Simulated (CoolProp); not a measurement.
R1234yf at 293.15 K and 0.131 MPa flows at 12 m/s in a round tube of 2 mm bore and 15 µm roughness, fully developed (64/Re and Nu = 3.66 if laminar; Colebrook and Gnielinski if turbulent). Each further row changes one setting.

Values from CoolProp's reference Helmholtz-energy equation of state, Lemmon 2022.

| case | Reynolds number | Darcy friction factor | pressure drop (Pa/m) | heat-transfer coefficient (W/(m² K)) | mass flow (kg/h) |
|---|---|---|---|---|---|
| as stated | 12500 | 0.0395 | 8980 | 349 | 0.858 |
| velocity 24 m/s | 24900 | 0.0372 | 33800 | (withheld) | 1.72 |
| diameter 4 mm | 24900 | 0.0318 | (withheld) | 290 | (withheld) |

Complete the blanks.


- velocity 24 m/s, heat-transfer coefficient (W/(m² K)): 684
- diameter 4 mm, pressure drop (Pa/m): 3620
- diameter 4 mm, mass flow (kg/h): 3.43

Viscosity comes from a separate model (Bell 2016), an estimate that may be off by 10 % or more. Thermal conductivity comes from a separate model (Perkins 2011).
